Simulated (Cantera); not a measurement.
Input (Python, Cantera) and output of one run.

```python
import numpy as np
import cantera as ct

gas_names = """
    O2 CL2
""".split()
cond_names = """
    Mg(cr) MgCL2(s) MgO(s)
""".split()


# ... load() reads the species with a 1 bar reference pressure and builds the phases ...
species = {s.name: s for s in load("nasa_gas.yaml", gas_names) + load("nasa_condensed.yaml", cond_names)}
T = 875
g = {n: (s.thermo.h(T) - T * s.thermo.s(T)) / (ct.gas_constant * T * np.log(10)) for n, s in species.items()}
valid = cond_names  # the entries whose range holds T


def stable(la, lb):
    # potentials (over RT ln 10) of the two non-metals from log10 p(O2) and log10 p(CL2) in bar
    mu = {}
    mu["O"] = (g["O2"] + la) / 2
    mu["Cl"] = (g["CL2"] + lb) / 2
    cost = {}
    for n in valid:
        c = species[n].composition
        cost[n] = (g[n] - sum(c.get(e, 0) * m for e, m in mu.items())) / c["Mg"]
    return min(cost, key=cost.get)


results = []
for lb in [0, -5.3, -10.7, -16, -21.3, -26.7, -32, -37.3, -42.7, -48]:
    row = [stable(la, lb) for la in [-15, -14, -13, -12, -11, -10, -9, -8, -7, -6, -5, -4, -3, -2, -1, 0, 1]]
    results.append(row)
    print(f"{lb:6.1f}  " + " ".join(f"{valid.index(n):x}" for n in row))
print("key: " + ", ".join(f"{i:x} {n}" for i, n in enumerate(valid)))
```

Result:

```
   0.0  1 1 1 1 1 1 1 1 1 1 1 1 1 1 1 2 2
  -5.3  1 1 1 1 2 2 2 2 2 2 2 2 2 2 2 2 2
 -10.7  2 2 2 2 2 2 2 2 2 2 2 2 2 2 2 2 2
 -16.0  2 2 2 2 2 2 2 2 2 2 2 2 2 2 2 2 2
 -21.3  2 2 2 2 2 2 2 2 2 2 2 2 2 2 2 2 2
 -26.7  2 2 2 2 2 2 2 2 2 2 2 2 2 2 2 2 2
 -32.0  2 2 2 2 2 2 2 2 2 2 2 2 2 2 2 2 2
 -37.3  2 2 2 2 2 2 2 2 2 2 2 2 2 2 2 2 2
 -42.7  2 2 2 2 2 2 2 2 2 2 2 2 2 2 2 2 2
 -48.0  2 2 2 2 2 2 2 2 2 2 2 2 2 2 2 2 2
key: 0 Mg(cr), 1 MgCL2(s), 2 MgO(s)
```

Source: NASA polynomial tables (part measured, part estimated), evaluated in Cantera. Not in the tables: oxide halides.
